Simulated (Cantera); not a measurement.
What does this Cantera script print?

```python
import numpy as np
import cantera as ct

gas = ct.Solution("gri30.yaml")
gas.TPX = 1623, 33000, {'C3H8': 1, 'O2': 4.17, 'N2': 17.5, 'CO2': 2.6}
reactor = ct.IdealGasReactor(gas, energy="on", clone=False)
net = ct.ReactorNet([reactor])
net.rtol, net.atol = 1e-08, 1e-16
show = ['C3H8', 'O2', 'CO2', 'CH2', 'C2H6', 'H2O2', 'CH2O']
times = np.geomspace(1e-06, 0.1, 12)

steps = ct.SolutionArray(gas, extra=["t"])
rows = []
print(f"{'t/s':>10s}{'T/K':>9s}{'P/Pa':>11s}" + "".join(f"{s:>11s}" for s in show))
for t in times:
    while net.time < t:
        t_next = net.step()
        steps.append(gas.state, t=t_next)
    rows.append([np.interp(t, steps.t, y) for y in (steps.T, steps.P, *steps(*show).X.T)])
    print(f"{t:10.3e}{rows[-1][0]:9.1f}{rows[-1][1]:11.4g}" + "".join(f"{x:11.3e}" for x in rows[-1][2:]))
rate = np.gradient(steps.T, steps.t)
print("integrator steps:", len(steps.t))
if steps.T.max() > steps.T[0] + 200:
    print(f"time of steepest temperature rise: {steps.t[rate.argmax()]:.4e} s")
gas.TPX = 1623, 33000, {'C3H8': 1, 'O2': 4.17, 'N2': 17.5, 'CO2': 2.6}
gas.equilibrate("UV")
print(f"equilibrium (UV): T = {gas.T:.1f} K  " + "  ".join(f"{s} {gas[s].X[0]:.3e}" for s in show))
```

Output:

```
       t/s      T/K       P/Pa       C3H8         O2        CO2        CH2       C2H6       H2O2       CH2O
 1.000e-06   1620.5  3.296e+04  3.930e-02  1.650e-01  1.029e-01  5.844e-09  4.238e-08  1.938e-08  3.459e-07
 2.848e-06   1615.6  3.288e+04  3.866e-02  1.647e-01  1.028e-01  1.500e-07  1.194e-06  3.614e-07  6.560e-06
 8.111e-06   1602.7  3.272e+04  3.638e-02  1.638e-01  1.025e-01  1.658e-06  3.796e-05  4.011e-06  1.613e-04
 2.310e-05   1587.5  3.272e+04  2.883e-02  1.600e-01  1.015e-01  6.549e-06  6.853e-04  6.633e-06  1.391e-03
 6.579e-05   1786.5  3.884e+04  2.059e-03  1.204e-01  9.689e-02  5.527e-05  8.438e-04  2.084e-05  4.245e-03
 1.874e-04   2555.7  5.882e+04  8.290e-45  2.490e-02  9.324e-02  8.403e-15  2.121e-30  8.266e-08  3.016e-10
 5.337e-04   2662.6  6.085e+04  2.830e-44  2.211e-02  9.837e-02  1.535e-14  4.043e-30  1.104e-07  3.407e-10
 1.520e-03   2713.2  6.177e+04  7.600e-44  1.996e-02  1.012e-01  2.148e-14  6.840e-30  1.328e-07  3.770e-10
 4.329e-03   2709.0  6.165e+04  8.856e-44  1.863e-02  1.010e-01  2.144e-14  7.572e-30  1.282e-07  3.828e-10
 1.233e-02   2706.1  6.158e+04  9.397e-44  1.802e-02  1.009e-01  2.128e-14  7.893e-30  1.255e-07  3.851e-10
 3.511e-02   2706.0  6.158e+04  9.416e-44  1.800e-02  1.009e-01  2.127e-14  7.905e-30  1.254e-07  3.852e-10
 1.000e-01   2706.0  6.158e+04  9.416e-44  1.800e-02  1.009e-01  2.127e-14  7.905e-30  1.254e-07  3.852e-10
integrator steps: 1607
time of steepest temperature rise: 7.9065e-05 s
equilibrium (UV): T = 2706.0 K  C3H8 1.751e-43  O2 1.800e-02  CO2 1.009e-01  CH2 2.277e-14  C2H6 1.325e-29  H2O2 1.254e-07  CH2O 3.852e-10
```

Detailed kinetics in Cantera: GRI-Mech 3.0 (53 species, 325 reactions). GRI-Mech 3.0 was tuned for natural gas; its chemistry of propane as a main component is partial and can be far from experiment.
